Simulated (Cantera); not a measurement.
Cantera run:

```python
import numpy as np
import cantera as ct

gas_names = [...]  # 47 gases of nasa_gas.yaml made of Cl, H, N, O, Si
cond_names = """
    H2O(s) H2O(L) NH4CL(a) NH4CL(b) Si(cr) Si(L) SiO2(Lqz) SiO2(hqz) SiO2(L) Si2N2O(s) Si3N4(a)
""".split()


# ... load() reads the species with a 1 bar reference pressure and builds the phases ...
atoms = {
    'Si3N4': {'Si': 3, 'N': 4},
    'HCl': {'H': 1, 'CL': 1},
    'H2O': {'H': 2, 'O': 1},
}
top_T = {'Si2N2O(s)': 2100, 'Si3N4(a)': 2400}  # K; cautious upper limits of use, not melting points


# ... equilibrate(T, P, feed) seeds the gas with the atoms and calls Mixture.equilibrate('TP', solver="vcs", rtol=1e-11, max_steps=5000) ...
results = []
P = 133.322  # Pa
for T in [1450, 1500, 1550, 1600, 1650, 1700, 1750, 1800, 1850, 1900]:
    for m in [0.54, 0.92, 1.6, 2.6, 4.5, 7.6, 13, 22]:
        feed = {'Si3N4': 1, 'HCl': 3.1, 'H2O': m}  # mol
        mix = equilibrate(T, P, feed)
        results.append((T, P, feed, dict(zip(mix.species_names, mix.species_moles))))

for T, P, feed, n in results:
    print(f"{T:7g} {feed['H2O']:10.4g}  " + (" + ".join(c for c in cond_names if n.get(c, 0) > 1e-12) or "gas only"))
```

It prints:

```
   1450       0.54  Si2N2O(s) + Si3N4(a)
   1450       0.92  Si2N2O(s) + Si3N4(a)
   1450        1.6  SiO2(hqz) + Si2N2O(s)
   1450        2.6  SiO2(hqz) + Si2N2O(s)
   1450        4.5  SiO2(hqz) + Si2N2O(s)
   1450        7.6  SiO2(hqz)
   1450         13  SiO2(hqz)
   1450         22  SiO2(hqz)
   1500       0.54  Si2N2O(s) + Si3N4(a)
   1500       0.92  Si2N2O(s) + Si3N4(a)
   1500        1.6  SiO2(hqz) + Si2N2O(s)
   1500        2.6  SiO2(hqz) + Si2N2O(s)
   1500        4.5  SiO2(hqz) + Si2N2O(s)
   1500        7.6  SiO2(hqz)
   1500         13  SiO2(hqz)
   1500         22  SiO2(hqz)
   1550       0.54  Si2N2O(s) + Si3N4(a)
   1550       0.92  Si2N2O(s) + Si3N4(a)
   1550        1.6  Si2N2O(s)
   1550        2.6  SiO2(hqz) + Si2N2O(s)
   1550        4.5  SiO2(hqz) + Si2N2O(s)
   1550        7.6  SiO2(hqz)
   1550         13  SiO2(hqz)
   1550         22  SiO2(hqz)
   1600       0.54  Si(cr) + Si2N2O(s) + Si3N4(a)
   1600       0.92  Si(cr) + Si2N2O(s)
   1600        1.6  Si2N2O(s)
   1600        2.6  Si2N2O(s)
   1600        4.5  SiO2(hqz)
   1600        7.6  SiO2(hqz)
   1600         13  SiO2(hqz)
   1600         22  SiO2(hqz)
   1650       0.54  Si(cr) + Si2N2O(s)
   1650       0.92  Si(cr) + Si2N2O(s)
   1650        1.6  Si2N2O(s)
   1650        2.6  gas only
   1650        4.5  SiO2(hqz)
   1650        7.6  SiO2(hqz)
   1650         13  SiO2(hqz)
   1650         22  SiO2(hqz)
   1700       0.54  Si(L)
   1700       0.92  Si(L)
   1700        1.6  Si(L)
   1700        2.6  gas only
   1700        4.5  SiO2(L)
   1700        7.6  SiO2(L)
   1700         13  SiO2(L)
   1700         22  SiO2(L)
   1750       0.54  Si(L)
   1750       0.92  Si(L)
   1750        1.6  Si(L)
   1750        2.6  gas only
   1750        4.5  SiO2(L)
   1750        7.6  SiO2(L)
   1750         13  SiO2(L)
   1750         22  SiO2(L)
   1800       0.54  Si(L)
   1800       0.92  Si(L)
   1800        1.6  Si(L)
   1800        2.6  gas only
   1800        4.5  SiO2(L)
   1800        7.6  SiO2(L)
   1800         13  SiO2(L)
   1800         22  SiO2(L)
   1850       0.54  Si(L)
   1850       0.92  Si(L)
   1850        1.6  Si(L)
   1850        2.6  gas only
   1850        4.5  SiO2(L)
   1850        7.6  SiO2(L)
   1850         13  SiO2(L)
   1850         22  SiO2(L)
   1900       0.54  Si(L)
   1900       0.92  Si(L)
   1900        1.6  Si(L)
   1900        2.6  gas only
   1900        4.5  SiO2(L)
   1900        7.6  SiO2(L)
   1900         13  SiO2(L)
   1900         22  SiO2(L)
```

Cantera equilibrium calculation (NASA polynomials, part measured and part estimated; ideal gas, pure solids and liquids). Mutual solubility and eutectic melting of coexisting phases are not modelled. The tables' values for SiCl3 are old estimates. The tables hold silica as quartz up to 1696 K and as liquid above; real silica turns to tridymite and cristobalite and melts near 1996 K.
